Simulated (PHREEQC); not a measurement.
Model water analysis in mg/kgw, 25 °C, pH 7.25:

```json
[
 {"constituent": "Na", "mg/kgw": "2250"},
 {"constituent": "K", "mg/kgw": "22.5"},
 {"constituent": "Ca", "mg/kgw": "31.5"},
 {"constituent": "Mg", "mg/kgw": "152"},
 {"constituent": "Cl", "mg/kgw": "3870"},
 {"constituent": "S(6) as SO4", "mg/kgw": "185"},
 {"constituent": "Alkalinity as HCO3", "mg/kgw": "4.91"},
 {"constituent": "Br", "mg/kgw": "9.76"},
 {"constituent": "Sr", "mg/kgw": "69.4"}
]
```

Valence states are taken as typed.

All values are PHREEQC results (Pitzer model, pitzer.dat), not measurements.

Each row changes one thing in this solution. No solid was allowed to form.

```csv
case,HCO3- (mol/kgw),CO2 (mol/kgw),CO3-2 (mol/kgw),MgCO3 (mol/kgw),MgOH+ (mol/kgw),HSO4- (mol/kgw),SI of Celestite (SrSO4),SI of Magnesite (MgCO3)
as made,7.96e-5,8.15e-6,1.95e-7,1.03e-7,6.82e-8,3.57e-9,-0.20,-2.08
Br from 9.76 to 4.88 mg/kgw,7.96e-5,8.15e-6,1.95e-7,1.03e-7,6.82e-8,3.57e-9,-0.20,-2.08
all concentrations times 2 at the same typed pH,0.000159,1.45e-5,5.14e-7,(withheld),1.10e-7,5.21e-9,+0.16,-1.60
pH from 7.25 to 6.75 at the same alkalinity,8.04e-5,2.60e-5,(withheld),3.30e-8,2.16e-8,1.13e-8,-0.20,(withheld)
temperature from 25 to 80 °C at the same typed pH,6.94e-5,6.29e-6,2.82e-7,2.64e-7,(withheld),1.67e-8,+0.02,(withheld)
```

Question: Fill in the missing entries.

Answer: 
- all concentrations times 2 at the same typed pH, MgCO3 (mol/kgw): 3.13e-7
- pH from 7.25 to 6.75 at the same alkalinity, CO3-2 (mol/kgw): 6.22e-8
- pH from 7.25 to 6.75 at the same alkalinity, SI of Magnesite (MgCO3): -2.58
- temperature from 25 to 80 °C at the same typed pH, MgOH+ (mol/kgw): 3.56e-6
- temperature from 25 to 80 °C at the same typed pH, SI of Magnesite (MgCO3): -1.87

Complexes and solids missing from the database can't appear. Some of these states are supersaturated (in Celestite, for instance). At this temperature some constants are extrapolated from 25 °C, and those without enthalpy data are left unchanged.
